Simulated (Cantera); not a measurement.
Feed: 1 mol acetone, 0.034 mol NH₃, 9.7 mol N₂, 0.014 mol O₂, equilibrated at 0.133 bar.

These are equilibrium values from Cantera (NASA tables, ideal gas, pure condensed phases), not measurements of a reactor. Candidate condensed phases: C, C₆H₆, C₇H₈, C₈H₁₈, H₂O; 136 gas species. The feed counts by its element totals alone. Kinetics and transport are ignored.

Question: What share of the C ends up in condensed phases as a function of T (K), at 950, 1150, 1350, 1550, 1750, 1950, 2150, 2350?

Answer: 
| T (K) | C condensed (%) | as |
|---|---|---|
| 950 | 66.6 | C(graphite) |
| 1150 | 65.7 | C(graphite) |
| 1350 | 65.7 | C(graphite) |
| 1550 | 65.5 | C(graphite) |
| 1750 | 64.8 | C(graphite) |
| 1950 | 63.3 | C(graphite) |
| 2150 | 60.5 | C(graphite) |
| 2350 | 55.7 | C(graphite) |
